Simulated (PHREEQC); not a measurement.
Synthetic water in mg/L, 20 °C, pH 7.21, pe 0.5: Na 33.1; K 1.27; Ca 48; Mg 3.61; Cl 71.4; S(6) as SO4 10.6; Alkalinity as HCO3 113; Ba 0.498; Li 0.301; Mn(2) 0.0492.

Valence states are taken as typed.

Model: ion-association model, wateq4f.dat, run in PHREEQC.

Task: The ionic strength comes out as 0.00551 mol/kgw. What activity coefficients do CaHCO3+, Cl-, MgHCO3+, SO4-2, K+ get?

Result: CaHCO3+ 0.93, Cl- 0.92, MgHCO3+ 0.92, SO4-2 0.73, K+ 0.92.

This is a speciation only: nothing precipitates in the calculation. Examples of supersaturated solids here: Barite. Others may be too. Species that the database lacks are ignored.
